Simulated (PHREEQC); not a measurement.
Part of a PHREEQC output (ion-association model, phreeqc.dat) (species under 1e-09 mol/kgw left out):

```
Initial solution 1.

-----------------------------Solution composition------------------------------

	Elements           Molality       Moles

	Cl                4.620e-02   4.620e-02
	Cu(2)             1.900e-02   1.900e-02
	Fe(2)             3.900e-03   3.900e-03
	Pb                4.100e-03   4.100e-03
	S(6)              3.900e-03   3.900e-03

----------------------------Description of solution----------------------------

                                       pH  =   4.382      Charge balance
                                       pe  =   4.000
    Specific Conductance (µS/cm,  50°C)  = 7504
                        Density (g/cm³)  =   0.99194
                               Volume (L)  =   1.01245
                        Activity of water  =   0.999
                 Ionic strength (mol/kgw)  =   6.826e-02
                       Mass of water (kg)  =   1.000e+00
                 Total alkalinity (eq/kg)  =   2.535e-15
                       Temperature (°C)  =  50.00
                  Electrical balance (eq)  =   4.602e-15
 Percent error, 100*(Cat-|An|)/(Cat+|An|)  =   0.00
                               Iterations  =   9
                                  Total H  = 1.110125e+02
                                  Total O  = 5.552187e+01

----------------------------Distribution of species----------------------------

                                               Log       Log       Log    mole V
   Species          Molality    Activity  Molality  Activity     Gamma  cm³/mol

   H+              4.972e-05   4.151e-05    -4.303    -4.382    -0.078      0.00
   OH-             1.685e-09   1.317e-09    -8.773    -8.880    -0.107     -3.45
   H2O             5.551e+01   9.988e-01     1.744    -0.001     0.000     18.23
Cl            4.620e-02
   Cl-             4.164e-02   3.270e-02    -1.380    -1.485    -0.105     18.50
   CuCl+           2.280e-03   1.796e-03    -2.642    -2.746    -0.104     -3.81
   PbCl+           2.002e-03   1.591e-03    -2.698    -2.798    -0.100      8.77
   FeCl+           8.513e-05   6.765e-05    -4.070    -4.170    -0.100     (0)
   PbCl2           5.276e-05   5.360e-05    -4.278    -4.271     0.007     36.47
   CuCl2           3.984e-05   4.047e-05    -4.400    -4.393     0.007     52.33
   PbCl3-          2.019e-06   1.605e-06    -5.695    -5.795    -0.100     68.29
   PbCl4-2         7.520e-08   3.000e-08    -7.124    -7.523    -0.399    104.87
   CuCl3-          8.971e-09   7.066e-09    -8.047    -8.151    -0.104     (0)
Cu(2)         1.900e-02
   Cu+2            1.537e-02   6.597e-03    -1.813    -2.181    -0.367    -26.42
   CuCl+           2.280e-03   1.796e-03    -2.642    -2.746    -0.104     -3.81
   CuSO4           1.258e-03   1.278e-03    -2.900    -2.894     0.007     15.38
   CuCl2           3.984e-05   4.047e-05    -4.400    -4.393     0.007     52.33
   Cu2(OH)2+2      2.730e-05   1.089e-05    -4.564    -4.963    -0.399     (0)
   CuOH+           2.015e-06   1.587e-06    -5.696    -5.799    -0.104     (0)
   Cu(OH)2         7.856e-08   7.980e-08    -7.105    -7.098     0.007     (0)
   CuCl3-          8.971e-09   7.066e-09    -8.047    -8.151    -0.104     (0)
Fe(2)         3.900e-03
   Fe+2            3.491e-03   1.499e-03    -2.457    -2.824    -0.367    -20.36
   FeSO4           3.236e-04   3.287e-04    -3.490    -3.483     0.007     -0.31
   FeCl+           8.513e-05   6.765e-05    -4.070    -4.170    -0.100     (0)
   FeHSO4+         1.342e-07   1.066e-07    -6.872    -6.972    -0.100     (0)
   FeOH+           7.998e-08   6.392e-08    -7.097    -7.194    -0.097     (0)
Pb            4.100e-03
   PbCl+           2.002e-03   1.591e-03    -2.698    -2.798    -0.100      8.77
   Pb+2            1.730e-03   6.900e-04    -2.762    -3.161    -0.399    -15.21
   PbSO4           3.090e-04   3.139e-04    -3.510    -3.503     0.007     (0)
   PbCl2           5.276e-05   5.360e-05    -4.278    -4.271     0.007     36.47
   Pb(SO4)2-2      3.340e-06   1.332e-06    -5.476    -5.875    -0.399     (0)
   PbCl3-          2.019e-06   1.605e-06    -5.695    -5.795    -0.100     68.29
   PbOH+           4.074e-07   3.237e-07    -6.390    -6.490    -0.100     (0)
   PbCl4-2         7.520e-08   3.000e-08    -7.124    -7.523    -0.399    104.87
   Pb2OH+3         3.955e-08   5.001e-09    -7.403    -8.301    -0.898     (0)
S(6)          3.900e-03
   SO4-2           1.995e-03   8.089e-04    -2.700    -3.092    -0.392     17.16
   CuSO4           1.258e-03   1.278e-03    -2.900    -2.894     0.007     15.38
   FeSO4           3.236e-04   3.287e-04    -3.490    -3.483     0.007     -0.31
   PbSO4           3.090e-04   3.139e-04    -3.510    -3.503     0.007     (0)
   HSO4-           7.447e-06   5.918e-06    -5.128    -5.228    -0.100     41.53
   Pb(SO4)2-2      3.340e-06   1.332e-06    -5.476    -5.875    -0.399     (0)
   FeHSO4+         1.342e-07   1.066e-07    -6.872    -6.972    -0.100     (0)

------------------------------Saturation indices-------------------------------

  Phase               SI** log IAP   log K(323 K,   1 atm)

  Anglesite         1.41     -6.25   -7.67  PbSO4
  H2(g)           -16.88    -20.01   -3.14  H2
  H2O(g)           -0.92     -0.00    0.92  H2O
  Melanterite      -3.97     -5.92   -1.95  FeSO4:7H2O
  O2(g)           -41.88    -44.91   -3.03  O2
  Pb(OH)2          -1.76      5.60    7.36  Pb(OH)2

**For a gas, SI = log10(fugacity). Fugacity = pressure * phi / 1 atm.
  For ideal gases, phi = 1.
```

Question: What share of the Fe does its main species hold, and what mean charge does dissolved Fe carry?

Answer: Fe+2 holds 90 % of the Fe; over all its species the charge per Fe is 1.81.

Precipitation was switched off in this run. Saturation is exceeded, for instance for Anglesite; the values hold only as long as no solid forms. Away from 25 °C the constants follow the database's enthalpies or fits; those with neither stay at their 25 °C values. Rows of some solids may be left out of the saturation table. The pe isn't typed and stays at its default of 4, so the indices of metals, sulfur and redox gases mean little. The printed conductance leaves out ions that have no diffusion coefficient in the database. Solids whose constants lack an enthalpy keep their 25 °C log K in the table.
